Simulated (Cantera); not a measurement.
Standard-state values (1 bar) from the NASA 1993 polynomials, evaluated with Cantera. Values are per mole of reaction as written; species without (g) are pure solids or liquids, kept so even where they would boil at 1 bar.

Problem. Between 375 and 775 K, where is each reaction favourable under standard conditions?
- N(g) + 2 HgO → 2 Hg + NO2(g)

Solution. 
- N(g) + 2 HgO → 2 Hg + NO2(g): ΔG° is -294 kJ at 375 K and -327 kJ at 775 K; it stays negative (K > 1). ΔH° is -269 kJ and ΔS° 75 J/K at 775 K.
